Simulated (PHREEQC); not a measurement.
PHREEQC input (ion-association model, wateq4f.dat):

```
SOLUTION 1
  temp 90
  units mol/kgw
  pH 7 charge
  F 0.193504
  Na 0.013
  Si 8.4e-05
END
```

Output (species under 1e-12 mol/kgw left out):

```
Initial solution 1.

-----------------------------Solution composition------------------------------

	Elements           Molality       Moles

	F                 1.935e-01   1.935e-01
	Na                1.300e-02   1.300e-02
	Si                8.400e-05   8.400e-05

----------------------------Description of solution----------------------------

                                       pH  =   2.469      Charge balance
                                       pe  =   4.000
                        Activity of water  =   0.997
                 Ionic strength (mol/kgw)  =   1.688e-02
                       Mass of water (kg)  =   1.000e+00
                 Total alkalinity (eq/kg)  =  -1.805e-01
                       Temperature (°C)  =  90.00
                  Electrical balance (eq)  =  -2.765e-18
 Percent error, 100*(Cat-|An|)/(Cat+|An|)  =  -0.00
                               Iterations  =  16
                                  Total H  = 1.111926e+02
                                  Total O  = 5.550622e+01

----------------------------Distribution of species----------------------------

                                               Log       Log       Log    mole V
   Species          Molality    Activity  Molality  Activity     Gamma  cm³/mol

   H+              3.848e-03   3.395e-03    -2.415    -2.469    -0.054      0.00
   OH-             1.268e-10   1.090e-10    -9.897    -9.963    -0.066     (0)
   H2O             5.551e+01   9.966e-01     1.744    -0.001     0.000     18.66
F             1.935e-01
   HF              1.598e-01   1.604e-01    -0.797    -0.795     0.002     (0)
   F-              9.995e-03   8.589e-03    -2.000    -2.066    -0.066     (0)
   HF2-            6.630e-03   5.697e-03    -2.179    -2.244    -0.066     (0)
   H2F2            4.964e-03   4.984e-03    -2.304    -2.302     0.002     (0)
   SiF6-2          8.400e-05   4.734e-05    -4.076    -4.325    -0.249     (0)
   NaF             5.508e-05   5.530e-05    -4.259    -4.257     0.002     (0)
Na            1.300e-02
   Na+             1.294e-02   1.119e-02    -1.888    -1.951    -0.063     (0)
   NaF             5.508e-05   5.530e-05    -4.259    -4.257     0.002     (0)
Si            8.400e-05
   SiF6-2          8.400e-05   4.734e-05    -4.076    -4.325    -0.249     (0)
   H4SiO4          7.834e-11   7.864e-11   -10.106   -10.104     0.002     (0)

------------------------------Saturation indices-------------------------------

  Phase               SI** log IAP   log K(363 K,   1 atm)

  Chalcedony       -7.17    -10.10   -2.93  SiO2
  Cristobalite     -7.24    -10.10   -2.87  SiO2
  H2(g)           -12.94    -16.32   -3.38  H2
  H2O(g)           -0.13     -0.00    0.13  H2O
  O2(g)           -39.41    -42.52   -3.11  O2
  Quartz           -6.91    -10.10   -3.19  SiO2
  Silicagel        -7.67    -10.10   -2.44  SiO2
  SiO2(a)          -7.83    -10.10   -2.27  SiO2

**For a gas, SI = log10(fugacity). Fugacity = pressure * phi / 1 atm.
  For ideal gases, phi = 1.
```

This is a speciation only: nothing precipitates in the calculation. Complexes and solids missing from the database can't appear. wateq4f.dat counts part of the HF as a dimer, H2F2, which phreeqc.dat doesn't know; its constant is uncertain. Constants without temperature data keep their 25 °C values here. SiF6-2 is the database's only silicon fluoride. Rows of some solids may be left out of the saturation table. The pe isn't typed and stays at its default of 4, so the indices of metals, sulfur and redox gases mean little. Solids whose constants lack an enthalpy keep their 25 °C log K in the table.
